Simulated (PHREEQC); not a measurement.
Model water analysis in mg/L, 25 °C, pH 5.99, pe 8.6: Na 0.93; K 0.00711; Ca 1.38; Mg 0.0254; Cl 0.561; S(6) as SO4 3.15; Alkalinity as HCO3 1.9; Cd 0.0198; Zn 0.0816.

Valence states are taken as typed.

Computed with PHREEQC (ion-association model, phreeqc.dat).

Task: Give the saturation index SI = log(IAP/K) of Otavite (CdCO3), Gypsum (CaSO4:2H2O), before anything precipitates. Which could form?

Result: Otavite -3.52; Gypsum -4.43. All of them are undersaturated. (pH 5.99.)

A positive SI says that a solid can form, not how fast.
